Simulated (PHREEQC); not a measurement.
PHREEQC input (ion-association model, wateq4f.dat):

```
SOLUTION 1
  temp 25
  units mmol/kgw
  pH 7 charge
  N(5) 29.52
  Pb 1.6
  Na 0.32
  Cu(2) 13
END
```

Output (species under 1e-08 mol/kgw left out):

```
Initial solution 1.

-----------------------------Solution composition------------------------------

	Elements           Molality       Moles

	Cu(2)             1.300e-02   1.300e-02
	N(5)              2.952e-02   2.952e-02
	Na                3.200e-04   3.200e-04
	Pb                1.600e-03   1.600e-03

----------------------------Description of solution----------------------------

                                       pH  =   4.689      Charge balance
                                       pe  =   4.000
                        Activity of water  =   0.999
                 Ionic strength (mol/kgw)  =   4.357e-02
                       Mass of water (kg)  =   1.000e+00
                 Total alkalinity (eq/kg)  =   1.882e-14
                       Temperature (°C)  =  25.00
                  Electrical balance (eq)  =   3.499e-14
 Percent error, 100*(Cat-|An|)/(Cat+|An|)  =   0.00
                               Iterations  =  10
                                  Total H  = 1.110125e+02
                                  Total O  = 5.559480e+01

----------------------------Distribution of species----------------------------

                                               Log       Log       Log    mole V
   Species          Molality    Activity  Molality  Activity     Gamma  cm³/mol

   H+              2.380e-05   2.045e-05    -4.623    -4.689    -0.066      0.00
   H2O             5.551e+01   9.992e-01     1.744    -0.000     0.000     18.07
Cu(2)         1.300e-02
   Cu+2            1.298e-02   6.478e-03    -1.887    -2.189    -0.302     (0)
   Cu2(OH)2+2      9.278e-06   4.383e-06    -5.033    -5.358    -0.326     (0)
   CuOH+           3.836e-06   3.165e-06    -5.416    -5.500    -0.084     (0)
   Cu(OH)2         3.198e-07   3.231e-07    -6.495    -6.491     0.004     (0)
N(5)          2.952e-02
   NO3-            2.925e-02   2.387e-02    -1.534    -1.622    -0.088     (0)
   PbNO3+          2.679e-04   2.221e-04    -3.572    -3.653    -0.081     (0)
Na            3.200e-04
   Na+             3.200e-04   2.660e-04    -3.495    -3.575    -0.080     (0)
Pb            1.600e-03
   Pb+2            1.331e-03   6.290e-04    -2.876    -3.201    -0.326     (0)
   PbNO3+          2.679e-04   2.221e-04    -3.572    -3.653    -0.081     (0)
   PbOH+           7.227e-07   5.992e-07    -6.141    -6.222    -0.081     (0)
   Pb2OH+3         4.559e-08   8.437e-09    -7.341    -8.074    -0.733     (0)

------------------------------Saturation indices-------------------------------

  Phase               SI** log IAP   log K(298 K,   1 atm)

  Cu(OH)2          -1.45      7.19    8.64  Cu(OH)2
  Cu2(OH)3NO3      -1.17      8.07    9.24  Cu2(OH)3NO3
  H2(g)           -17.38    -20.53   -3.15  H2
  H2O(g)           -1.51     -0.00    1.51  H2O
  Litharge         -6.54      6.18   12.72  PbO
  Massicot         -6.73      6.18   12.91  PbO
  Minium          -37.78     35.91   73.69  Pb3O4
  O2(g)           -48.43    -51.32   -2.89  O2
  Pb(OH)2          -1.97      6.18    8.15  Pb(OH)2
  Pb2O(OH)2       -13.85     12.35   26.20  PbO:Pb(OH)2
  Pb2O3           -31.31     29.73   61.04  Pb2O3
  PbMetal         -15.47    -11.20    4.27  Pb
  PbO:0.3H2O       -6.80      6.18   12.98  PbO:0.33H2O
  Plattnerite     -25.75     23.55   49.30  PbO2
  Tenorite         -0.43      7.19    7.62  CuO

**For a gas, SI = log10(fugacity). Fugacity = pressure * phi / 1 atm.
  For ideal gases, phi = 1.
```

Precipitation was switched off in this run. Complexes and solids missing from the database can't appear. Rows of some solids may be left out of the saturation table. The pe isn't typed and stays at its default of 4, so the indices of metals, sulfur and redox gases mean little.
